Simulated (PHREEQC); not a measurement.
Ca(OH)2 is added in steps, without added water, to 1 kg of water holding 11 mmol/kgw KH2PO4, 9.1 mmol/kgw HCl and 0.0032 mmol/kgw H4SiO4, at 55 °C. O2 is buffered at 0.21 atm. No CO2 enters from the air. Only these solids could form: Hydroxyapatite, SiO2(a), Sylvite.

Base run: PHREEQC, ion-association model, phreeqc.dat. Each further column changes one thing. The table gives pH.

```csv
Ca(OH)2 added (mol),base,KH2PO4 left out,KH2PO4 from 0.011 to 0.0165 mol/kgw,H4SiO4 from 3.2e-06 to 1.6e-05 mol/kgw,no solid may form
0,2.40,2.08,2.52,2.40,2.40
0.002375,2.77,2.41,2.89,2.77,2.77
0.00475,5.04,9.68,5.00,5.04,5.27
0.007125,5.14,10.78,5.09,5.14,6.59
0.0095,5.27,11.05,5.20,5.27,7.39
0.01188,5.47,11.21,5.36,5.47,8.34
0.01425,5.87,11.33,5.65,5.87,9.09
0.01663,7.76,11.42,6.24,7.76,10.42
0.019,10.59,11.49,6.88,10.59,10.89
```

Away from 25 °C the constants follow the database's enthalpies or fits; those with neither stay at their 25 °C values. In at least one series the solution becomes supersaturated in solids that the run did not let form, among them Hydroxyapatite. Solids allowed in the column 'KH2PO4 left out': SiO2(a).
